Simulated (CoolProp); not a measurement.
A simple Rankine cycle with R1234ze(E): condensing at 296.15 K, boiler at 2.03 MPa, turbine inlet 358.6 K, turbine efficiency 0.6, pump efficiency 0.6, no recuperator. Each further row changes one setting.

Values from CoolProp's reference Helmholtz-energy equation of state, Thol 2016.

| case | thermal efficiency (%) | net work (kJ/kg) | heat in (kJ/kg) | turbine exit temperature (K) | volume ratio over the turbine |
|---|---|---|---|---|---|
| as stated | ? | 14.6 | 202 | 315.3 | 5.09 |
| turbine inlet 378.6 K | ? | 16.9 | ? | 339.9 | ? |
| condensing temperature 288.15 K | 8.2 | 17.5 | 212 | ? | 6.58 |
| boiler pressure 1.42 MPa | 6.0 | 12.8 | 215 | 330.8 | ? |
| turbine efficiency 0.5 | 5.9 | ? | 202 | 318.2 | ? |

Question: What belongs in the gaps?

Answer: 
- as stated, thermal efficiency (%): 7.2
- turbine inlet 378.6 K, thermal efficiency (%): 7.4
- turbine inlet 378.6 K, heat in (kJ/kg): 228
- turbine inlet 378.6 K, volume ratio over the turbine: 4.76
- condensing temperature 288.15 K, turbine exit temperature (K): 310.2
- boiler pressure 1.42 MPa, volume ratio over the turbine: 3.22
- turbine efficiency 0.5, net work (kJ/kg): 11.8
- turbine efficiency 0.5, volume ratio over the turbine: 5.15
